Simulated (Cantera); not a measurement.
Cantera run, input and output.

```python
import numpy as np
import cantera as ct

gas = ct.Solution("gri30.yaml")
gas.TPX = 1150, 1000000, {'C2H4': 1, 'O2': 4, 'N2': 10.8}
reactor = ct.IdealGasReactor(gas, energy="on", clone=False)
net = ct.ReactorNet([reactor])
net.rtol, net.atol = 1e-08, 1e-16
show = ['C2H4', 'O2', 'C2H', 'NO', 'CO2', 'C2H2']
times = np.geomspace(1e-06, 0.2, 14)

steps = ct.SolutionArray(gas, extra=["t"])
rows = []
print(f"{'t/s':>10s}{'T/K':>9s}{'P/Pa':>11s}" + "".join(f"{s:>11s}" for s in show))
for t in times:
    while net.time < t:
        t_next = net.step()
        steps.append(gas.state, t=t_next)
    rows.append([np.interp(t, steps.t, y) for y in (steps.T, steps.P, *steps(*show).X.T)])
    print(f"{t:10.3e}{rows[-1][0]:9.1f}{rows[-1][1]:11.4g}" + "".join(f"{x:11.3e}" for x in rows[-1][2:]))
rate = np.gradient(steps.T, steps.t)
print("integrator steps:", len(steps.t))
if steps.T.max() > steps.T[0] + 200:
    print(f"time of steepest temperature rise: {steps.t[rate.argmax()]:.4e} s")
gas.TPX = 1150, 1000000, {'C2H4': 1, 'O2': 4, 'N2': 10.8}
gas.equilibrate("UV")
print(f"equilibrium (UV): T = {gas.T:.1f} K  " + "  ".join(f"{s} {gas[s].X[0]:.3e}" for s in show))
```

Result:

```
       t/s      T/K       P/Pa       C2H4         O2        C2H         NO        CO2       C2H2
 1.000e-06   1150.0      1e+06  6.329e-02  2.532e-01  6.343e-26  1.655e-25  8.113e-21  2.783e-10
 2.557e-06   1150.0      1e+06  6.329e-02  2.532e-01  2.219e-25  5.569e-25  8.141e-20  7.117e-10
 6.539e-06   1150.0      1e+06  6.329e-02  2.532e-01  6.772e-25  1.727e-24  7.277e-19  1.820e-09
 1.672e-05   1150.0      1e+06  6.329e-02  2.532e-01  2.317e-24  5.409e-24  6.014e-18  4.655e-09
 4.276e-05   1150.0      1e+06  6.329e-02  2.532e-01  9.475e-24  1.905e-23  5.288e-17  1.190e-08
 1.094e-04   1150.0      1e+06  6.329e-02  2.532e-01  4.380e-23  7.768e-23  5.182e-16  3.044e-08
 2.797e-04   1150.0      1e+06  6.329e-02  2.532e-01  2.339e-22  3.656e-22  5.901e-15  7.785e-08
 7.152e-04   1150.0      1e+06  6.329e-02  2.532e-01  2.347e-21  2.506e-21  8.705e-14  1.991e-07
 1.829e-03   1150.0      1e+06  6.329e-02  2.532e-01  2.369e-19  9.614e-20  5.795e-12  5.118e-07
 4.677e-03   3113.0  2.794e+06  9.113e-22  5.926e-02  6.048e-18  2.636e-02  8.851e-02  5.178e-17
 1.196e-02   3113.0  2.794e+06  9.113e-22  5.926e-02  6.048e-18  2.636e-02  8.851e-02  5.178e-17
 3.058e-02   3113.0  2.794e+06  9.113e-22  5.926e-02  6.048e-18  2.636e-02  8.851e-02  5.178e-17
 7.821e-02   3113.0  2.794e+06  9.113e-22  5.926e-02  6.048e-18  2.636e-02  8.851e-02  5.178e-17
 2.000e-01   3113.0  2.794e+06  9.113e-22  5.926e-02  6.048e-18  2.636e-02  8.851e-02  5.178e-17
integrator steps: 2107
time of steepest temperature rise: 2.6575e-03 s
equilibrium (UV): T = 3113.0 K  C2H4 1.045e-21  O2 5.926e-02  C2H 6.401e-18  NO 2.636e-02  CO2 8.851e-02  C2H2 5.531e-17
```

Detailed kinetics in Cantera: GRI-Mech 3.0 (53 species, 325 reactions). GRI-Mech 3.0 was tuned for natural gas; its chemistry of ethylene as a main component is partial and can be far from experiment. Above 3000 K some thermodynamic fits are extrapolated.
